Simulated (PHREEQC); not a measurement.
PHREEQC input (ion-association model, wateq4f.dat):

```
SOLUTION 1
  temp 5.4
  units mol/kgw
  pH 7 charge
  F 0.00551
  Cs 0.00011
  Si 1.1e-05
  Cl 0.072
END
```

Output (species under 1e-10 mol/kgw left out):

```
Initial solution 1.

-----------------------------Solution composition------------------------------

	Elements           Molality       Moles

	Cl                7.200e-02   7.200e-02
	Cs                1.100e-04   1.100e-04
	F                 5.510e-03   5.510e-03
	Si                1.100e-05   1.100e-05

----------------------------Description of solution----------------------------

                                       pH  =   1.217      Charge balance
                                       pe  =   4.000
                        Activity of water  =   0.997
                 Ionic strength (mol/kgw)  =   7.213e-02
                       Mass of water (kg)  =   1.000e+00
                 Total alkalinity (eq/kg)  =  -7.740e-02
                       Temperature (°C)  =   5.40
                  Electrical balance (eq)  =  -3.230e-17
 Percent error, 100*(Cat-|An|)/(Cat+|An|)  =  -0.00
                               Iterations  =  20
                                  Total H  = 1.110898e+02
                                  Total O  = 5.550622e+01

----------------------------Distribution of species----------------------------

                                               Log       Log       Log    mole V
   Species          Molality    Activity  Molality  Activity     Gamma  cm³/mol

   H+              7.201e-02   6.068e-02    -1.143    -1.217    -0.074      0.00
   H2O             5.551e+01   9.975e-01     1.744    -0.001     0.000     18.02
Cl            7.200e-02
   Cl-             7.200e-02   5.711e-02    -1.143    -1.243    -0.101     (0)
Cs            1.100e-04
   Cs+             1.100e-04   8.859e-05    -3.959    -4.053    -0.094     (0)
F             5.510e-03
   HF              5.073e-03   5.158e-03    -2.295    -2.288     0.007     (0)
   H2F2            1.340e-04   1.362e-04    -3.873    -3.866     0.007     (0)
   F-              1.004e-04   7.943e-05    -3.998    -4.100    -0.102     (0)
   SiF6-2          1.087e-05   4.641e-06    -4.964    -5.333    -0.370     (0)
   HF2-            1.622e-06   1.284e-06    -5.790    -5.892    -0.102     (0)
Si            1.100e-05
   SiF6-2          1.087e-05   4.641e-06    -4.964    -5.333    -0.370     (0)
   H4SiO4          1.271e-07   1.292e-07    -6.896    -6.889     0.007     (0)

------------------------------Saturation indices-------------------------------

  Phase               SI** log IAP   log K(278 K,   1 atm)

  Chalcedony       -3.09     -6.89   -3.79  SiO2
  Cristobalite     -3.02     -6.89   -3.87  SiO2
  H2(g)           -10.43    -13.49   -3.06  H2
  H2O(g)           -2.05     -0.00    2.05  H2O
  O2(g)           -69.45    -72.17   -2.72  O2
  Quartz           -2.60     -6.89   -4.29  SiO2
  Silicagel        -3.64     -6.89   -3.25  SiO2
  SiO2(a)          -4.00     -6.89   -2.88  SiO2

**For a gas, SI = log10(fugacity). Fugacity = pressure * phi / 1 atm.
  For ideal gases, phi = 1.
```

No solid was allowed to form. Species that the database lacks are ignored. Away from 25 °C the constants follow the database's enthalpies or fits; those with neither stay at their 25 °C values. SiF6-2 is the database's only silicon fluoride. Rows of some solids may be left out of the saturation table. The pe isn't typed and stays at its default of 4, so the indices of metals, sulfur and redox gases mean little. Solids whose constants lack an enthalpy keep their 25 °C log K in the table.
